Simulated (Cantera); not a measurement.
Feed: 1 mol CHF3, 0.17 mol H2, held at 2798 K and 1.00 bar.

Method: chemical equilibrium by Gibbs-energy minimisation in Cantera with the NASA 1993 tables (ideal gas, pure condensed phases). The tables' values for C2F4 are old estimates; treat these amounts as uncertain. Gases not in the tables: C2F6 and larger saturated fluorocarbons. Rates play no part.

```json
[
 {"species": "HF", "before": "0.605", "after": "0.849"},
 {"species": "CF2", "before": "0.226", "after": "0.0742"},
 {"species": "F", "before": "0.114", "after": "0.0651"},
 {"species": "CF4", "before": "0.0359", "after": "0.00388"},
 {"species": "CF3", "before": "0.0110", "after": "0.00208"},
 {"species": "C2F4", "before": "2.44e-5", "after": "2.64e-6"},
 {"species": "H2", "before": "3.28e-6", "after": "1.97e-5"},
 {"species": "C2F2", "before": "6.85e-5", "after": "2.25e-5"},
 {"species": "H", "before": "0.000147", "after": "0.000360"},
 {"species": "CHF3", "before": "2.68e-5", "after": "1.24e-5"},
 {"species": "CF", "before": "0.00835", "after": "0.00479"},
 {"species": "C(graphite), mol", "before": "0.377", "after": "0.766"}
]
```
Gas species are given as mole fractions.

### Question
Name the change that produced these shifts.
A. CHF3 replaced by CF4
B. H2 from 0.17 to 0.67 mol
C. H2 from 0.17 to 10 mol
D. pressure from 1.00 bar to 0.220 bar

### Answer
B, H2 from 0.17 to 0.67 mol
